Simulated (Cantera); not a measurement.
**Thermal oxidation and active oxidation of silicon: Si + CO2 + H2**

Input: 1 mol Si, 1.7 mol CO2, a varied amount of H2, held at 0.740 bar.

Method: chemical equilibrium by Gibbs-energy minimisation in Cantera with the NASA 1993 tables (ideal gas, pure condensed phases). Candidate condensed phases: C, C6H6, C7H8, C8H18, H2O, Si, SiC, SiO2; 123 gas species. Mutual solubility and eutectic melting of coexisting phases are not modelled. The tables hold silica as quartz up to 1696 K and as liquid above; real silica turns to tridymite and cristobalite and melts near 1996 K. Equilibrium is a limit: real reactors are often held back by kinetics, nucleation or transport.

Stable condensed phases:

```
T in °C \ n(H2) in mol
         1.5 2.3 3.7 5.9 9.5  15  24  39  62
   1800    A   A   A   A   A   A   A   A   B
   1700    A   A   A   A   A   A   A   A   A
   1600    C   C   C   A   A   A   A   A   A
   1500    C   C   C   C   C   C   A   A   A
   1400    D   D   C   C   C   C   C   C   C
   1300    D   D   D   D   D   E   C   C   C
   1200    D   D   D   D   D   D   D   D   D
   1100    D   D   D   D   D   D   D   D   D
   1000    D   D   D   D   D   D   D   D   A
```

A: SiO2; B: gas only; C: SiC + SiO2; D: C + SiO2; E: C + SiC + SiO2.
